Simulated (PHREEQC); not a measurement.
Part of a PHREEQC output (ion-association model, phreeqc.dat) (species under 1e-09 mol/kgw left out):

```
Initial solution 1.

-----------------------------Solution composition------------------------------

	Elements           Molality       Moles

	F                 2.438e-01   2.438e-01
	K                 3.800e-03   3.800e-03
	N(-3)             1.200e-01   1.200e-01
	S(6)              5.000e-05   5.000e-05
	Si                9.100e-04   9.100e-04

----------------------------Description of solution----------------------------

                                       pH  =   3.034      Charge balance
                                       pe  =   4.000
    Specific Conductance (µS/cm,  20°C)  = 10745
                        Density (g/cm³)  =   1.00145
                               Volume (L)  =   1.00564
                        Activity of water  =   0.994
                 Ionic strength (mol/kgw)  =   1.259e-01
                       Mass of water (kg)  =   1.000e+00
                 Total alkalinity (eq/kg)  =  -1.201e-01
                       Temperature (°C)  =  20.00
                  Electrical balance (eq)  =   1.351e-11
 Percent error, 100*(Cat-|An|)/(Cat+|An|)  =   0.00
                               Iterations  =  11
                                  Total H  = 1.116089e+02
                                  Total O  = 5.550642e+01

----------------------------Distribution of species----------------------------

                                               Log       Log       Log    mole V
   Species          Molality    Activity  Molality  Activity     Gamma  cm³/mol

   H+              1.130e-03   9.238e-04    -2.947    -3.034    -0.088      0.00
   H2O             5.551e+01   9.943e-01     1.744    -0.002     0.000     18.05
F             2.438e-01
   F-              9.356e-02   6.975e-02    -1.029    -1.156    -0.128     -1.10
   HF              8.588e-02   8.840e-02    -1.066    -1.054     0.013     12.26
   HF2-            2.945e-02   2.269e-02    -1.531    -1.644    -0.113     22.10
   SiF6-2          9.100e-04   3.200e-04    -3.041    -3.495    -0.454     43.39
K             3.800e-03
   K+              3.800e-03   2.845e-03    -2.420    -2.546    -0.126      9.09
   KSO4-           2.642e-07   2.050e-07    -6.578    -6.688    -0.110     34.25
N(-3)         1.200e-01
   NH4+            1.200e-01   8.712e-02    -0.921    -1.060    -0.139     18.02
   NH4SO4-         1.633e-05   1.258e-05    -4.787    -4.900    -0.113     36.68
   NH3             3.644e-08   3.752e-08    -7.438    -7.426     0.013     24.19
S(6)          5.000e-05
   SO4-2           3.224e-05   1.121e-05    -4.492    -4.951    -0.459     14.96
   NH4SO4-         1.633e-05   1.258e-05    -4.787    -4.900    -0.113     36.68
   HSO4-           1.174e-06   9.044e-07    -5.930    -6.044    -0.113     40.19
   KSO4-           2.642e-07   2.050e-07    -6.578    -6.688    -0.110     34.25
Si            9.100e-04
   SiF6-2          9.100e-04   3.200e-04    -3.041    -3.495    -0.454     43.39

------------------------------Saturation indices-------------------------------

  Phase               SI** log IAP   log K(293 K,   1 atm)

  Chalcedony      -11.20    -14.81   -3.61  SiO2
  H2(g)           -14.11    -17.20   -3.09  H2
  H2O(g)           -1.64     -0.00    1.63  H2O
  NH3(g)           -9.33     -7.43    1.90  NH3
  O2(g)           -56.78    -59.63   -2.85  O2
  Quartz          -10.75    -14.81   -4.06  SiO2
  SiO2(a)         -12.05    -14.81   -2.75  SiO2

**For a gas, SI = log10(fugacity). Fugacity = pressure * phi / 1 atm.
  For ideal gases, phi = 1.
```

Q: What share of the S does its main species hold, and what mean charge does dissolved S carry?

A: SO4-2 holds 64 % of the S; over all its species the charge per S is -1.64.

Precipitation was switched off in this run. SiF6-2 is the database's only silicon fluoride. Rows of some solids may be left out of the saturation table. The pe isn't typed and stays at its default of 4, so the indices of metals, sulfur and redox gases mean little. The printed conductance leaves out ions that have no diffusion coefficient in the database.
